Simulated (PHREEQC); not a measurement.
Part of a PHREEQC output (ion-association model, phreeqc.dat) (species under 1e-09 mol/kgw left out):

```
Initial solution 1.

-----------------------------Solution composition------------------------------

	Elements           Molality       Moles

	S(6)              2.100e-02   2.100e-02

----------------------------Description of solution----------------------------

                                       pH  =   1.587      Charge balance
                                       pe  =   4.000
    Specific Conductance (µS/cm,  20°C)  = 9685
                        Density (g/cm³)  =   0.99965
                               Volume (L)  =   1.00241
                        Activity of water  =   0.999
                 Ionic strength (mol/kgw)  =   3.890e-02
                       Mass of water (kg)  =   1.000e+00
                 Total alkalinity (eq/kg)  =  -4.200e-02
                       Temperature (°C)  =  20.00
                  Electrical balance (eq)  =   5.523e-13
 Percent error, 100*(Cat-|An|)/(Cat+|An|)  =   0.00
                               Iterations  =   9
                                  Total H  = 1.110544e+02
                                  Total O  = 5.559022e+01

----------------------------Distribution of species----------------------------

                                               Log       Log       Log    mole V
   Species          Molality    Activity  Molality  Activity     Gamma  cm³/mol

   H+              2.995e-02   2.590e-02    -1.524    -1.587    -0.063      0.00
   H2O             5.551e+01   9.991e-01     1.744    -0.000     0.000     18.05
S(6)          2.100e-02
   HSO4-           1.205e-02   1.008e-02    -1.919    -1.996    -0.077     40.05
   SO4-2           8.952e-03   4.454e-03    -2.048    -2.351    -0.303     14.39

------------------------------Saturation indices-------------------------------

  Phase               SI** log IAP   log K(293 K,   1 atm)

  H2(g)           -11.21    -14.30   -3.09  H2
  H2O(g)           -1.63     -0.00    1.63  H2O
  O2(g)           -62.56    -65.42   -2.85  O2

**For a gas, SI = log10(fugacity). Fugacity = pressure * phi / 1 atm.
  For ideal gases, phi = 1.
```

### Question
What share of the S does its main species hold, and what mean charge does dissolved S carry?

### Answer
HSO4- holds 57 % of the S; over all its species the charge per S is -1.43.

This is a speciation only: nothing precipitates in the calculation. Complexes and solids missing from the database can't appear. Rows of some solids may be left out of the saturation table. The pe isn't typed and stays at its default of 4, so the indices of metals, sulfur and redox gases mean little.
